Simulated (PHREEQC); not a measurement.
NaOH is added in steps, without added water, to 1 kg of water holding 6.9e-05 mol CaSO4, 3.3e-05 mol Na2SO4 and 0.0021 mol MgSO4, at 25 °C. Oxygen alone is held at its pressure in air (log pO2 = -0.68). CO2 from the air is kept out. Solids allowed: Gypsum, Brucite, Portlandite, Mirabilite, Epsomite. Others were left out.

Base run: PHREEQC, ion-association model, wateq4f.dat. Each further column changes one thing. The table gives pH.

```json
[
 {"NaOH added (mol)": "0", "base": "6.94", "MgSO4 replaced by MgBr2 at the same molality": "6.91", "diluted 10-fold with water": "6.99", "MgSO4 replaced by H2SO4 at the same molality": "2.46", "no solid may form": "6.94"},
 {"NaOH added (mol)": "0.001012", "base": "9.93", "MgSO4 replaced by MgBr2 at the same molality": "9.89", "diluted 10-fold with water": "10.79", "MgSO4 replaced by H2SO4 at the same molality": "2.58", "no solid may form": "10.82"},
 {"NaOH added (mol)": "0.002363", "base": "10.05", "MgSO4 replaced by MgBr2 at the same molality": "10.00", "diluted 10-fold with water": "11.26", "MgSO4 replaced by H2SO4 at the same molality": "2.82", "no solid may form": "11.21"},
 {"NaOH added (mol)": "0.003375", "base": "10.20", "MgSO4 replaced by MgBr2 at the same molality": "10.15", "diluted 10-fold with water": "11.44", "MgSO4 replaced by H2SO4 at the same molality": "3.18", "no solid may form": "11.38"},
 {"NaOH added (mol)": "0.004725", "base": "10.74", "MgSO4 replaced by MgBr2 at the same molality": "10.74", "diluted 10-fold with water": "11.60", "MgSO4 replaced by H2SO4 at the same molality": "10.68", "no solid may form": "11.53"},
 {"NaOH added (mol)": "0.005738", "base": "11.15", "MgSO4 replaced by MgBr2 at the same molality": "11.15", "diluted 10-fold with water": "11.69", "MgSO4 replaced by H2SO4 at the same molality": "11.14", "no solid may form": "11.62"},
 {"NaOH added (mol)": "0.007088", "base": "11.42", "MgSO4 replaced by MgBr2 at the same molality": "11.42", "diluted 10-fold with water": "11.78", "MgSO4 replaced by H2SO4 at the same molality": "11.42", "no solid may form": "11.72"},
 {"NaOH added (mol)": "0.0081", "base": "11.54", "MgSO4 replaced by MgBr2 at the same molality": "11.55", "diluted 10-fold with water": "11.84", "MgSO4 replaced by H2SO4 at the same molality": "11.54", "no solid may form": "11.79"}
]
```

 In at least one series the solution becomes supersaturated in solids that the run did not let form, among them Brucite. Solids allowed in the column 'MgSO4 replaced by H2SO4 at the same molality': Gypsum, Portlandite, Mirabilite.
